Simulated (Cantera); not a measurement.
Feed: 1 mol CO, 0.69 mol H2, equilibrated at 2873.15 K and 49.0 bar.

Cantera equilibrium calculation (NASA polynomials, part measured and part estimated; ideal gas, pure solids and liquids). Candidate condensed phases: C, C6H6, C7H8, C8H18, H2O; 110 gas species. The ideal-gas law is rough above about 30 bar. Rates play no part.

Base state: CO 0.588, H2 0.401, H 0.00951, H2O 0.000814, C2H2 (acetylene) 0.000410, CO2 0.000168, CH4 0.000110, CH3 4.27e-5 (mole fractions); condensed: gas only.

Task: What changes in the equilibrium state with this change: CO replaced by acetone?

Result: 
| species | before | after |
|---|---|---|
| H2 | 0.401 | 0.739 |
| CO | 0.588 | 0.212 |
| C2H2 (acetylene) | 0.000410 | 0.0313 |
| H | 0.00951 | 0.0129 |
| C6H2 | <1e-9 | 1.03e-5 |
| C4H2 | 1.75e-7 | 0.000552 |
| C3H4 (propyne) | 3.32e-8 | 3.00e-5 |
| C3H4 (allene) | 1.51e-8 | 1.36e-5 |
| C(graphite), mol | 0 | 1.67 |
The feed counts by its element totals alone.

Task: What changes in the equilibrium state with this change: temperature from 2873.15 K to 2525 K?

Result: 
| species | before | after |
|---|---|---|
| CO | 0.588 | 0.590 |
| H2 | 0.401 | 0.405 |
| H | 0.00951 | 0.00255 |
| CH4 | 0.000110 | 0.000329 |
| HCO | 2.43e-5 | 1.02e-5 |

Task: What changes in the equilibrium state with this change: pressure from 49.0 bar to 1.00 bar?

Result: 
```tsv
species	before	after
CO	0.588	0.573
H2	0.401	0.364
H	0.00951	0.0634
CH4	0.000110	5.26e-7
CH3	4.27e-5	1.50e-6
H2O	0.000814	5.15e-5
```
